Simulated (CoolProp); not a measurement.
Properties of CF3OCH3 (HFE-143m) along the isobar 2.38 MPa (Tc = 104.8 °C, pc = 3.645 MPa, ω = 0.289).

The numbers come from the reference Helmholtz-energy equation of state, Akasaka 2012 in CoolProp.

| T (°C) | phase | cp (kJ/(kg K)) | cv (kJ/(kg K)) | expansivity (1/kK) | fugacity coefficient |
|---|---|---|---|---|---|
| 68.65 | liquid | 1.736 | 1.053 | 5.765 | [?] |
| 79.85 | liquid | 1.968 | 1.088 | 8.617 | 0.6756 |
| 91.05 | gas | 1.654 | 1.078 | 12.34 | [?] |
| 102.15 | gas | 1.459 | 1.061 | 8.796 | 0.7623 |
| 113.35 | gas | 1.374 | 1.060 | 7.035 | 0.7863 |
| 124.55 | gas | [?] | [?] | [?] | 0.8072 |
| 135.65 | gas | 1.305 | 1.072 | [?] | 0.8254 |
| 146.85 | gas | 1.291 | 1.082 | 4.653 | 0.8417 |

Task: What belongs in the gaps?

Result: 
- 68.65, fugacity coefficient: 0.5643
- 91.05, fugacity coefficient: 0.7344
- 124.55, cp (kJ/(kg K)): 1.330
- 124.55, cv (kJ/(kg K)): 1.064
- 124.55, expansivity (1/kK): 5.950
- 135.65, expansivity (1/kK): 5.207
